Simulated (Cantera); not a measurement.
Feed: 1 mol MgO, 0.4 mol Cl₂, 0.068 mol H₂.

Equilibrium computed with Cantera from the NASA thermochemical tables; the gas is ideal and each condensed phase is pure. Candidate condensed phases: H₂O, Mg, MgCl₂, MgO, Mg(OH)₂; 22 gas species. Mutual solubility and eutectic melting of coexisting phases are not modelled. Kinetics and transport are ignored.

Q: What condenses at these points (T in °C, P in Pa): (1000, 100000); (1250, 32000); (1250, 100000); (1200, 100000); (1000, 1000)?

A: 
| T (°C) | P in Pa | condensed phases | Mg condensed (%) |
|---|---|---|---|
| 1000 | 100000 | MgCl₂ + MgO | 98.9 |
| 1250 | 32000 | MgO | 83.7 |
| 1250 | 100000 | MgO | 87.1 |
| 1200 | 100000 | MgO | 90.1 |
| 1000 | 1000 | MgO | 91.6 |
